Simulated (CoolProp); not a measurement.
A single-stage vapour-compression cycle with the fluid: evaporating at 288.15 K (dew point), condensing at 330.15 K (bubble point), superheat 0 K, subcooling 8 K, compressor efficiency 0.85, no pressure losses. The same conditions are run with several fluids, on thermodynamics alone (safety and materials aside).

Model: reference Helmholtz-energy equation of state of each fluid (CF3OCH3 (HFE-143m): Akasaka 2012; neopentane: Lemmon 2006; dimethyl ether: Wu 2011; R245ca: Zhou 2016; R407C: Lemmon 2003; R152A: Outcalt 1996), in CoolProp. Blends and air are pseudo-pure fits.

| fluid | cooling COP | pressure ratio | discharge temperature (K) | refrigerating effect (kJ/kg) | volumetric capacity (kJ/m³) |
|---|---|---|---|---|---|
| CF3OCH3 (HFE-143m) | 4.84 | 3.14 | 333.8 | 135 | 2740 |
| neopentane | 5.02 | 3.47 | 330.1 | 231 | 903 |
| dimethyl ether | 5.10 | 3.09 | 344.0 | 330 | 3080 |
| R245ca | 5.17 | 4.48 | 330.2 | 163 | 627 |
| R407C | 4.08 | 3.43 | 350.6 | 141 | 4540 |
| R152A | 5.04 | 3.19 | 345.8 | 228 | 3120 |

The compression ends wet for: neopentane; R245ca.
